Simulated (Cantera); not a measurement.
Cantera run:

```python
import numpy as np
import cantera as ct

gas_names = """
    N NO NO2 NO3 N2 N2O O O2 O3 Ti TiO TiO2
""".split()
cond_names = """
    Ti(a) Ti(b) Ti(L) TiN(s) TiN(L) TiO(a) TiO(b) TiO(L) TiO2(ru) TiO2(L) Ti2O3(a) Ti2O3(b) Ti2O3(L)
    Ti3O5(a) Ti3O5(b) Ti3O5(L) Ti4O7(s) Ti4O7(L)
""".split()


# ... load() reads the species with a 1 bar reference pressure and builds the phases ...
atoms = {
    'Ti': {'Ti': 1},
    'O2': {'O': 2},
    'N2': {'N': 2},
}
top_T = {}  # K; cautious upper limits of use, not melting points


# ... equilibrate(T, P, feed) seeds the gas with the atoms and calls Mixture.equilibrate('TP', solver="vcs", rtol=1e-11, max_steps=5000) ...
results = []
feed = {'Ti': 1, 'O2': 0.0054, 'N2': 110}  # mol
T = 1373  # K
for P in [10, 82, 670, 5500, 45000, 370000, 3000000]:
    mix = equilibrate(T, P, feed)
    results.append((T, P, feed, dict(zip(mix.species_names, mix.species_moles))))
    x = sorted(zip(gas.X, gas.species_names), reverse=True)
    print(f"T = {T:g} K  P = {P:g} Pa  gas = {mix.phase_moles(0):.4g} mol")
    print("   x: " + "  ".join(f"{s} {v:.3e}" for v, s in x if v > 1e-05))
    print("   condensed (mol): " + ("  ".join(f"{mix.phase(i).name} {mix.phase_moles(i):.4g}"
          for i in range(1, mix.n_phases) if mix.phase_moles(i) > 1e-12) or "none"))
```

It prints:

```
T = 1373 K  P = 10 Pa  gas = 109.5 mol
   x: N2 1.000e+00
   condensed (mol): TiN(s) 0.9928  Ti2O3(b) 0.0036
T = 1373 K  P = 82 Pa  gas = 109.5 mol
   x: N2 1.000e+00
   condensed (mol): TiN(s) 0.9935  Ti3O5(b) 0.00216
T = 1373 K  P = 670 Pa  gas = 109.5 mol
   x: N2 1.000e+00
   condensed (mol): TiN(s) 0.9935  Ti3O5(b) 0.00216
T = 1373 K  P = 5500 Pa  gas = 109.5 mol
   x: N2 1.000e+00
   condensed (mol): TiN(s) 0.9935  Ti3O5(b) 0.00216
T = 1373 K  P = 45000 Pa  gas = 109.5 mol
   x: N2 1.000e+00
   condensed (mol): TiN(s) 0.9935  Ti3O5(b) 0.00216
T = 1373 K  P = 370000 Pa  gas = 109.5 mol
   x: N2 1.000e+00
   condensed (mol): TiN(s) 0.9938  Ti4O7(s) 0.001543
T = 1373 K  P = 3e+06 Pa  gas = 109.5 mol
   x: N2 1.000e+00
   condensed (mol): TiN(s) 0.9938  Ti4O7(s) 0.001543
```

Cantera equilibrium calculation (NASA polynomials, part measured and part estimated; ideal gas, pure solids and liquids). Mutual solubility and eutectic melting of coexisting phases are not modelled. TiN: taken at fixed stoichiometry. Condensed phases not in the tables: Magnéli phases beyond Ti4O7.
